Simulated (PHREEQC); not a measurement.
Synthetic water in mg/L, 3.3 °C, pH 2.72, pe 10.6:

```csv
constituent,mg/L
Na,236
K,24.5
Ca,597
Mg,404
Cl,971
S(6) as SO4,2370
Sr,18.5
Zn,0.489
O(0) (dissolved oxygen),5.11
Pb,328
```

Valence states are taken as typed.

Model: ion-association model, wateq4f.dat, run in PHREEQC.

Each row changes one thing in this solution. No solid was allowed to form.

```tsv
case	ionic strength (mol/kgw)	SO4-2 (mol/kgw)	Mg+2 (mol/kgw)	Ca+2 (mol/kgw)	CaSO4 (mol/kgw)	MgSO4 (mol/kgw)	SI of Gypsum (CaSO4:2H2O)	SI of Anglesite (PbSO4)
as made	0.0999	0.0149	0.0129	0.0110	0.00395	0.00385	+0.01	+2.05
Na from 236 to 118 mg/L	0.0971	0.0149	0.0128	0.0109	0.00400	0.00390	+0.01	+2.06
Pb from 328 to 984 mg/L	0.102	0.0138	0.0131	0.0112	0.00371	0.00361	-0.02	+2.51
all concentrations times 4 at the same typed pH	0.359	0.0496	0.0468	0.0399	0.0206	0.0212	+0.75	+2.67
```

Some of these states are supersaturated (in Anglesite, Celestite, for instance). Away from 25 °C the constants follow the database's enthalpies or fits; those with neither stay at their 25 °C values.
